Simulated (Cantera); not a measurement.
What does this Cantera script print?

```python
import numpy as np
import cantera as ct

gas_names = """
    O3 NO2 NH3 CrO3 H2O O
""".split()
cond_names = """
    Cr2N(s) Cr(cr) Cr(L) CrN(s)
""".split()


# ... load() reads the species with a 1 bar reference pressure and builds the phases ...
species = {s.name: s for s in load("nasa_gas.yaml", gas_names) + load("nasa_condensed.yaml", cond_names)}
# Each term lists the table entries of one substance; the one whose range holds T is used.
reactions = {
    '3 Cr2N + 2 O3(g) = 6 Cr + 3 NO2(g)':
        [(-3, ['Cr2N(s)']), (-2, ['O3']), (6, ['Cr(cr)', 'Cr(L)']), (3, ['NO2'])],
    '2 NH3(g) + 2 CrO3(g) = 3 H2O(g) + 2 CrN + 3 O(g)':
        [(-2, ['NH3']), (-2, ['CrO3']), (3, ['H2O']), (2, ['CrN(s)']), (3, ['O'])],
}


def pick(names, T):
    return next(species[n] for n in names if species[n].thermo.min_temp <= T <= species[n].thermo.max_temp)


results = []
for label, terms in reactions.items():
    print(label)
    print("     T/K   dH/kJ  dS/(J/K)   dG/kJ   log10 K")
    for T in [1273, 1298, 1323, 1348, 1373, 1398]:
        used = [(nu, pick(names, T)) for nu, names in terms]
        dH = sum(nu * s.thermo.h(T) for nu, s in used) / 1e6
        dS = sum(nu * s.thermo.s(T) for nu, s in used) / 1e3
        dG = dH - T * dS / 1e3
        logK = -dG * 1e6 / (ct.gas_constant * T * np.log(10))
        results.append((label, T, dH, dS, dG, logK, [s.name for _, s in used]))
        print(f"{T:8g} {dH:8.1f} {dS:8.1f} {dG:8.1f} {logK:8.2f}")
```

Output:

```
3 Cr2N + 2 O3(g) = 6 Cr + 3 NO2(g)
     T/K   dH/kJ  dS/(J/K)   dG/kJ   log10 K
    1273    164.3    142.4    -16.9     0.69
    1298    163.8    141.9    -20.5     0.82
    1323    163.2    141.5    -24.0     0.95
    1348    162.7    141.2    -27.5     1.07
    1373    162.3    140.8    -31.1     1.18
    1398    161.8    140.5    -34.6     1.29
2 NH3(g) + 2 CrO3(g) = 3 H2O(g) + 2 CrN + 3 O(g)
     T/K   dH/kJ  dS/(J/K)   dG/kJ   log10 K
    1273    499.2    267.0    159.3    -6.54
    1298    499.7    267.4    152.6    -6.14
    1323    500.3    267.8    145.9    -5.76
    1348    500.8    268.3    139.2    -5.39
    1373    501.4    268.7    132.5    -5.04
    1398    502.0    269.1    125.8    -4.70
```

Cantera with NASA thermochemical tables; ideal gases at 1 bar, condensed phases pure. Condensed species are held in their standard states even where they would react or evaporate.
